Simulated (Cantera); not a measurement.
A freely propagating, adiabatic, planar premixed flame of 7.34 % C₂H₆, 17.1 % O₂, 75.6 % N₂, equivalence ratio 1.5, unburnt at 700 K and 2.00 bar; unity-Lewis-number transport, grid criteria slope 0.08 and curve 0.16, no radiation.

Computed with Cantera and GRI-Mech 3.0 (53 species, 325 reactions). Unity Lewis numbers drop preferential diffusion, which matters most where H2 and H carry the flame. Burning velocities carry a grid error of a few per cent, more on coarse grids.

Predict: laminar burning velocity; thermal thickness; peak x(C₂H₂); peak x(HO₂); peak x(O).

laminar burning velocity: 58.0 cm/s
thermal thickness: 0.304 mm
peak x(C₂H₂): 0.00428
peak x(HO₂): 0.000314
peak x(O): 0.000181
